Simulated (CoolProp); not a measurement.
The fluid at 293.15 K and 0.314 MPa expands adiabatically to 0.116 MPa with isentropic efficiency 1. The same conditions are run with several fluids, on thermodynamics alone (safety and materials aside).

Model: reference Helmholtz-energy equation of state of each fluid (CH2F2 (R32): Tillner-Roth 1997; sulfur hexafluoride: Guder 2009; hydrogen sulfide: Lemmon 2006; CH3F (R41): Lemmon 2006; R1234yf: Lemmon 2022), in CoolProp.

Q: Rank CH2F2 (R32), sulfur hexafluoride, hydrogen sulfide, CH3F (R41), R1234yf by work (kJ/kg), highest first.

A: CH3F (R41) (62.1), hydrogen sulfide (61.7), CH2F2 (R32) (40.6), R1234yf (19.2), sulfur hexafluoride (15.4)

```csv
fluid,final temperature (K),final density (kg/m³)
CH2F2 (R32),238.8,3.15
sulfur hexafluoride,267.0,7.78
hydrogen sulfide,228.9,2.12
CH3F (R41),232.5,2.09
R1234yf,267.1,6.19
```
